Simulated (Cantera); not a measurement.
A closed system holds: 1 mol Ti(OiPr)4, 2 mol O2, 340 mol H2, 12 mol N2, equilibrated at 1623 K and 7.50 Torr.

Cantera equilibrium calculation (NASA polynomials, part measured and part estimated; ideal gas, pure solids and liquids). Candidate condensed phases: C, C6H6, C7H8, C8H18, H2O, Ti, TiC, TiN, TiO, TiO2, Ti2O3, Ti3O5, Ti4O7; 139 gas species. The feed counts by its element totals alone. TiC: taken at fixed stoichiometry. The numbers say what is thermodynamically allowed, not how fast it happens.

Base state: H2 0.946, N2 0.0319, CO 0.0214, H 0.000672, HCN 0.000409, C2H2 (acetylene) 3.30e-5, CH4 1.33e-5 (mole fractions); condensed: C(graphite) + TiC(s).

**Question.** What changes in the equilibrium state with this change: pressure from 7.50 Torr to 0.533 Torr?

**Answer.** 
```
species             before     after
----------------  --------  --------
H2                   0.946     0.944
N2                  0.0319    0.0318
CO                  0.0214    0.0214
H                 0.000672   0.00252
CH4                1.33e-5   9.38e-7
C2H2 (acetylene)   3.30e-5   3.29e-5
HCN               0.000409  0.000408
C(graphite), mol      2.81      2.82
TiC(s), mol           1.00      1.00
```
